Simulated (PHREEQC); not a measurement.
0.25 g of hydrous ferric oxide (600 m²/g; 0.2 weak and 0.005 strong sites per Fe, Dzombak-Morel constants, diffuse double layer) in 1 kg of water with 0.001 mol/kgw of an inert sodium salt and 0.0011 mol H3BO3 and 0.00016 mol SrCl2, at 25 °C; the pH is set by adding NaOH or the inert anion's acid. O2 is buffered at 0.21 atm. No CO2 enters from the air. Precipitation was switched off in this run.

Base run: PHREEQC, ion-association model, wateq4f.dat. Each further column changes one thing. The table gives Sr sorbed (%).

| pH | base | no electrostatic term (-no_edl) | background salt from 0.001 to 0.0001 mol/kgw | oxide from 0.25 to 1.2 g/kgw | 0.0005 mol/kgw MgCl2 added |
|---|---|---|---|---|---|
| 4 | 0.0 | 0.1 | 0.0 | 0.0 | 0.0 |
| 5 | 0.0 | 0.6 | 0.0 | 0.0 | 0.0 |
| 6.5 | 0.1 | ? | 0.1 | 0.4 | 0.1 |
| 7.5 | 3.3 | 8.0 | 3.3 | 14.6 | 2.5 |
| 8.5 | 13.2 | 10.3 | 13.5 | 52.7 | 5.0 |
| 9.5 | 66.0 | 13.2 | 67.0 | 97.2 | ? |
| 11 | 99.7 | 15.8 | 99.8 | 100.0 | ? |
| 12 | 100.0 | 41.6 | 100.0 | 100.0 | ? |

Q: Fill in the missing entries.

A: 
- 6.5, no electrostatic term (-no_edl): 5.6
- 9.5, 0.0005 mol/kgw MgCl2 added: 3.6
- 11, 0.0005 mol/kgw MgCl2 added: 4.5
- 12, 0.0005 mol/kgw MgCl2 added: 28.1

 In at least one series the solution becomes supersaturated in solids that the run did not let form, among them Brucite.
